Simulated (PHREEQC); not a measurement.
PHREEQC input (ion-association model, wateq4f.dat):

```
SOLUTION 1
  temp 20
  units mol/kgw
  pH 7 charge
  F 0.146
  N(-3) 0.062
END
```

Output (species under 1e-12 mol/kgw left out):

```
Initial solution 1.

-----------------------------Solution composition------------------------------

	Elements           Molality       Moles

	F                 1.460e-01   1.460e-01
	N(-3)             6.200e-02   6.200e-02

----------------------------Description of solution----------------------------

                                       pH  =   3.021      Charge balance
                                       pe  =   4.000
                        Activity of water  =   0.997
                 Ionic strength (mol/kgw)  =   6.313e-02
                       Mass of water (kg)  =   1.000e+00
                 Total alkalinity (eq/kg)  =  -8.400e-02
                       Temperature (°C)  =  20.00
                  Electrical balance (eq)  =  -2.530e-14
 Percent error, 100*(Cat-|An|)/(Cat+|An|)  =  -0.00
                               Iterations  =   8
                                  Total H  = 1.113444e+02
                                  Total O  = 5.550622e+01

----------------------------Distribution of species----------------------------

                                               Log       Log       Log    mole V
   Species          Molality    Activity  Molality  Activity     Gamma  cm³/mol

   H+              1.127e-03   9.524e-04    -2.948    -3.021    -0.073      0.00
   OH-             8.917e-12   7.105e-12   -11.050   -11.148    -0.099     (0)
   H2O             5.551e+01   9.968e-01     1.744    -0.001     0.000     18.05
F             1.460e-01
   HF              5.392e-02   5.471e-02    -1.268    -1.262     0.006     (0)
   F-              5.255e-02   4.187e-02    -1.279    -1.378    -0.099     (0)
   HF2-            1.058e-02   8.429e-03    -1.976    -2.074    -0.099     (0)
   H2F2            9.187e-03   9.321e-03    -2.037    -2.031     0.006     (0)
N(-3)         6.200e-02
   NH4+            6.200e-02   5.017e-02    -1.208    -1.300    -0.092     (0)
   NH3             2.095e-08   2.095e-08    -7.679    -7.679     0.000     (0)

------------------------------Saturation indices-------------------------------

  Phase               SI** log IAP   log K(293 K,   1 atm)

  H2(g)           -14.04    -17.17   -3.13  H2
  H2O(g)           -1.64     -0.00    1.64  H2O
  NH3(g)           -9.55     -7.68    1.87  NH3
  O2(g)           -56.83    -59.68   -2.85  O2

**For a gas, SI = log10(fugacity). Fugacity = pressure * phi / 1 atm.
  For ideal gases, phi = 1.
```

No solid was allowed to form. wateq4f.dat counts part of the HF as a dimer, H2F2, which phreeqc.dat doesn't know; its constant is uncertain. Rows of some solids may be left out of the saturation table. The pe isn't typed and stays at its default of 4, so the indices of metals, sulfur and redox gases mean little.
